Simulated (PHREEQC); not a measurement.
Predominance of Cu at 25 °C: total Cu 2e-05 mol/kgw, S(6) 0.0097, in an inert sodium salt; pH is set by adding NaOH or an inert acid, and the ionic strength runs from 0.047 to 0.47 mol/kgw over the map. No CO2 enters from the air. The second axis is log10 of total C(4) in mol/kgw; Cu is present as Cu(2), under 0.21 atm of O2. The run lets Tenorite, Malachite, Brochantite, Antlerite, Chalcanthite precipitate or redissolve, and no other solid.  Each point names the form that holds most of the Cu.

All values are PHREEQC results (ion-association model, wateq4f.dat), not measurements.

```
log total C(4) | pH from 1 to 9 in steps of 0.5
    -1 | A A A A A A A A A D D E C C C C B
 -1.33 | A A A A A A A A A D D E C C C C B
 -1.67 | A A A A A A A A A A D C C C C B B
    -2 | A A A A A A A A A A A C C C B B B
 -2.33 | A A A A A A A A A A A C C C B B B
 -2.67 | A A A A A A A A A A A C C B B B B
    -3 | A A A A A A A A A A A C B B B B B
 -3.33 | A A A A A A A A A A A A B B B B B
 -3.67 | A A A A A A A A A A A A B B B B B
    -4 | A A A A A A A A A A A A B B B B B
 -4.33 | A A A A A A A A A A A A B B B B B
 -4.67 | A A A A A A A A A A A A B B B B B
    -5 | A A A A A A A A A A A A B B B B B
```

Key: A = Cu+2, B = Tenorite (solid), C = Malachite (solid), D = CuHCO3+, E = CuCO3 (aq).

Phases and species missing from the database can't appear, and slow reactions may keep a real system off this map.
